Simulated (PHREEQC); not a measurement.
Part of a PHREEQC output (ion-association model, phreeqc.dat) (species under 1e-09 mol/kgw left out):

```
Initial solution 1.

-----------------------------Solution composition------------------------------

	Elements           Molality       Moles

	Ca                2.200e-03   2.200e-03
	Cl                4.400e-03   4.400e-03
	F                 2.500e-02   2.500e-02

----------------------------Description of solution----------------------------

                                       pH  =   2.484      Charge balance
                                       pe  =   4.000
    Specific Conductance (µS/cm,  45°C)  = 2801
                        Density (g/cm³)  =   0.99063
                               Volume (L)  =   1.01021
                        Activity of water  =   0.999
                 Ionic strength (mol/kgw)  =   1.020e-02
                       Mass of water (kg)  =   1.000e+00
                 Total alkalinity (eq/kg)  =  -2.500e-02
                       Temperature (°C)  =  45.00
                  Electrical balance (eq)  =   9.855e-17
 Percent error, 100*(Cat-|An|)/(Cat+|An|)  =   0.00
                               Iterations  =   8
                                  Total H  = 1.110374e+02
                                  Total O  = 5.550622e+01

----------------------------Distribution of species----------------------------

                                               Log       Log       Log    mole V
   Species          Molality    Activity  Molality  Activity     Gamma  cm³/mol

   H+              3.603e-03   3.278e-03    -2.443    -2.484    -0.041      0.00
   H2O             5.551e+01   9.994e-01     1.744    -0.000     0.000     18.19
Ca            2.200e-03
   Ca+2            2.200e-03   1.449e-03    -2.658    -2.839    -0.181    -17.89
Cl            4.400e-03
   Cl-             4.400e-03   3.944e-03    -2.357    -2.404    -0.047     18.35
F             2.500e-02
   HF              2.110e-02   2.115e-02    -1.676    -1.675     0.001     13.21
   F-              3.304e-03   2.960e-03    -2.481    -2.529    -0.048     -1.33
   HF2-            2.983e-04   2.678e-04    -3.525    -3.572    -0.047     22.66

------------------------------Saturation indices-------------------------------

  Phase               SI** log IAP   log K(318 K,   1 atm)

  Fluorite          2.51     -7.90  -10.41  CaF2
  H2(g)           -13.07    -16.20   -3.13  H2
  H2O(g)           -1.03     -0.00    1.03  H2O
  O2(g)           -50.92    -53.93   -3.01  O2

**For a gas, SI = log10(fugacity). Fugacity = pressure * phi / 1 atm.
  For ideal gases, phi = 1.
```

Question: What share of the F does its main species hold, and what mean charge does dissolved F carry?

Answer: HF holds 84 % of the F; over all its species the charge per F is -0.14.

Precipitation was switched off in this run. Saturation is exceeded, for instance for Fluorite; the values hold only as long as no solid forms. Constants without temperature data keep their 25 °C values here. Rows of some solids may be left out of the saturation table. The pe isn't typed and stays at its default of 4, so the indices of metals, sulfur and redox gases mean little. Solids whose constants lack an enthalpy keep their 25 °C log K in the table.
